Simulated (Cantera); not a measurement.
A closed system holds: 1 mol acetone, 0.21 mol H₂O, 6 mol H₂, held at 477 °C and 460 Pa.

These are equilibrium values from Cantera (NASA tables, ideal gas, pure condensed phases), not measurements of a reactor. Candidate condensed phases: C, C₆H₆, C₇H₈, C₈H₁₈, H₂O; 110 gas species. The feed counts by its element totals alone. Equilibrium is a limit: real reactors are often held back by kinetics, nucleation or transport.

Base state: H₂ 0.879, CO 0.0705, H₂O 0.0259, CO₂ 0.0127, CH₄ 0.0114 (mole fractions); condensed: C(graphite).

Task: What changes in the equilibrium state with this change: pressure from 460 Pa to 61000 Pa?

Result: 
```tsv
species	before	after
H₂	0.879	0.446
CH₄	0.0114	0.387
H₂O	0.0259	0.149
CO	0.0705	0.00603
CO₂	0.0127	0.0123
C(graphite), mol	2.06	0.272
```

Task: What changes in the equilibrium state with this change: pressure from 460 Pa to 1400000 Pa?

Result: 
| species | before | after |
|---|---|---|
| CH₄ | 0.0114 | 0.483 |
| H₂ | 0.879 | 0.323 |
| H₂O | 0.0259 | 0.194 |
| CO | 0.0705 | 4.90e-5 |
| CO₂ | 0.0127 | 0.000180 |
| C(graphite), mol | 2.06 | 0 |
